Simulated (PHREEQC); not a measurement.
NaCl is added in steps, without added water, to 1 kg of water holding 0.24 mol/kgw H2SO4, 0.0009 mol/kgw H4SiO4 and 0.0077 mol/kgw H3BO3, at 20 °C. O2 is buffered at 0.21 atm. No CO2 enters from the air. The run lets SiO2(a), Halite, Mirabilite precipitate or redissolve, and no other solid.

Base run: PHREEQC, ion-association model, wateq4f.dat. Each further column changes one thing. The table gives pH.

```json
[
 {"NaCl added (mol)": "0", "base": "0.67", "H2SO4 from 0.24 to 0.36 mol/kgw": "0.51", "temperature from 20 to 40 °C": "0.69", "0.18 mol/kgw NH3 added": "0.97", "no solid may form": "0.67"},
 {"NaCl added (mol)": "0.108", "base": "0.67", "H2SO4 from 0.24 to 0.36 mol/kgw": "0.51", "temperature from 20 to 40 °C": "0.69", "0.18 mol/kgw NH3 added": "0.96", "no solid may form": "0.67"},
 {"NaCl added (mol)": "0.252", "base": "0.67", "H2SO4 from 0.24 to 0.36 mol/kgw": "0.51", "temperature from 20 to 40 °C": "0.69", "0.18 mol/kgw NH3 added": "0.95", "no solid may form": "0.67"},
 {"NaCl added (mol)": "0.36", "base": "0.66", "H2SO4 from 0.24 to 0.36 mol/kgw": "0.51", "temperature from 20 to 40 °C": "0.68", "0.18 mol/kgw NH3 added": "0.94", "no solid may form": "0.66"},
 {"NaCl added (mol)": "0.468", "base": "0.66", "H2SO4 from 0.24 to 0.36 mol/kgw": "0.50", "temperature from 20 to 40 °C": "0.68", "0.18 mol/kgw NH3 added": "0.93", "no solid may form": "0.66"},
 {"NaCl added (mol)": "0.612", "base": "0.66", "H2SO4 from 0.24 to 0.36 mol/kgw": "0.50", "temperature from 20 to 40 °C": "0.68", "0.18 mol/kgw NH3 added": "0.92", "no solid may form": "0.66"},
 {"NaCl added (mol)": "0.72", "base": "0.65", "H2SO4 from 0.24 to 0.36 mol/kgw": "0.50", "temperature from 20 to 40 °C": "0.68", "0.18 mol/kgw NH3 added": "0.92", "no solid may form": "0.65"}
]
```

The ionic strength passes 0.7 mol/kgw, the rough limit of the ion-association models, in part of: base; H2SO4 from 0.24 to 0.36 mol/kgw; temperature from 20 to 40 °C; 0.18 mol/kgw NH3 added; no solid may form. Away from 25 °C the constants follow the database's enthalpies or fits; those with neither stay at their 25 °C values.
